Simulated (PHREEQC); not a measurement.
## Reverse-osmosis reject: an equilibrium model

Model water analysis in mmol/kgw, 60 °C, pH 6.85:

| constituent | mmol/kgw |
|---|---|
| Na | 78.2 |
| K | 2.21 |
| Ca | 13.2 |
| Mg | 3.31 |
| Cl | 87.1 |
| S(6) | 13.8 |
| Alkalinity (meq/kgw) | 1.19 |
| Ba | 0.02 |
| Br | 0.122 |
| Si | 1.37 |

Valence states are taken as typed.

All values are PHREEQC results (Pitzer model, pitzer.dat), not measurements.

This is a speciation only: nothing precipitates in the calculation.

Problem. Predict the specific conductance.

Solution. specific conductance 21500 µS/cm.

Problem. In which forms is C present?

Solution. HCO3- 83 %, CO2 17 % of the C.

Saturation is exceeded, for instance for Barite; the values hold only as long as no solid forms. At this temperature some constants are extrapolated from 25 °C, and those without enthalpy data are left unchanged.
